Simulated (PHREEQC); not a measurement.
Part of a PHREEQC output (ion-association model, phreeqc.dat) (species under 1e-09 mol/kgw left out):

```
Initial solution 1.

-----------------------------Solution composition------------------------------

	Elements           Molality       Moles

	C(4)              3.500e-03   3.500e-03
	Cl                1.980e-03   1.980e-03
	Mg                9.900e-04   9.900e-04
	Na                3.500e-03   3.500e-03

----------------------------Description of solution----------------------------

                                       pH  =   7.826      Charge balance
                                       pe  =   4.000
    Specific Conductance (µS/cm,  89°C)  = 1493
                        Density (g/cm³)  =   0.96626
                               Volume (L)  =   1.03532
                        Activity of water  =   1.000
                 Ionic strength (mol/kgw)  =   6.276e-03
                       Mass of water (kg)  =   1.000e+00
                 Total alkalinity (eq/kg)  =   3.500e-03
                       Total CO2 (mol/kg)  =   3.500e-03
                       Temperature (°C)  =  89.00
                  Electrical balance (eq)  =   4.652e-14
 Percent error, 100*(Cat-|An|)/(Cat+|An|)  =   0.00
                               Iterations  =   7
                                  Total H  = 1.110158e+02
                                  Total O  = 5.551666e+01

----------------------------Distribution of species----------------------------

                                               Log       Log       Log    mole V
   Species          Molality    Activity  Molality  Activity     Gamma  cm³/mol

   OH-             2.788e-05   2.530e-05    -4.555    -4.597    -0.042     -5.06
   H+              1.628e-08   1.494e-08    -7.788    -7.826    -0.037      0.00
   H2O             5.551e+01   9.998e-01     1.744    -0.000     0.000     18.65
C(4)          3.500e-03
   HCO3-           3.288e-03   2.996e-03    -2.483    -2.523    -0.040     25.30
   CO2             1.057e-04   1.059e-04    -3.976    -3.975     0.001     38.03
   MgHCO3+         4.419e-05   4.014e-05    -4.355    -4.396    -0.042      5.74
   MgCO3           2.345e-05   2.349e-05    -4.630    -4.629     0.001    -17.08
   CO3-2           2.138e-05   1.474e-05    -4.670    -4.832    -0.161    -10.80
   NaCO3-          1.365e-05   1.240e-05    -4.865    -4.907    -0.042     -1.61
   NaHCO3          3.954e-06   3.960e-06    -5.403    -5.402     0.001      1.80
Cl            1.980e-03
   Cl-             1.980e-03   1.797e-03    -2.703    -2.745    -0.042     16.97
Mg            9.900e-04
   Mg+2            9.030e-04   6.249e-04    -3.044    -3.204    -0.160    -24.36
   MgHCO3+         4.419e-05   4.014e-05    -4.355    -4.396    -0.042      5.74
   MgCO3           2.345e-05   2.349e-05    -4.630    -4.629     0.001    -17.08
   MgOH+           1.936e-05   1.769e-05    -4.713    -4.752    -0.039     (0)
Na            3.500e-03
   Na+             3.482e-03   3.168e-03    -2.458    -2.499    -0.041      0.27
   NaCO3-          1.365e-05   1.240e-05    -4.865    -4.907    -0.042     -1.61
   NaHCO3          3.954e-06   3.960e-06    -5.403    -5.402     0.001      1.80

------------------------------Saturation indices-------------------------------

  Phase               SI** log IAP   log K(362 K,   1 atm)

  CO2(g)           -2.04     -3.98   -1.94  CO2
  H2(g)           -23.91    -27.03   -3.12  H2
  H2O(g)           -0.18     -0.00    0.18  H2O
  Halite           -6.86     -5.24    1.61  NaCl
  O2(g)           -18.21    -21.32   -3.11  O2

**For a gas, SI = log10(fugacity). Fugacity = pressure * phi / 1 atm.
  For ideal gases, phi = 1.
```

Question: What share of the Mg does its main species hold, and what mean charge does dissolved Mg carry?

Answer: Mg+2 holds 91 % of the Mg; over all its species the charge per Mg is 1.89.

Precipitation was switched off in this run. Species that the database lacks are ignored. At this temperature some constants are extrapolated from 25 °C, and those without enthalpy data are left unchanged. Rows of some solids may be left out of the saturation table. The pe isn't typed and stays at its default of 4, so the indices of metals, sulfur and redox gases mean little. Solids whose constants lack an enthalpy keep their 25 °C log K in the table.
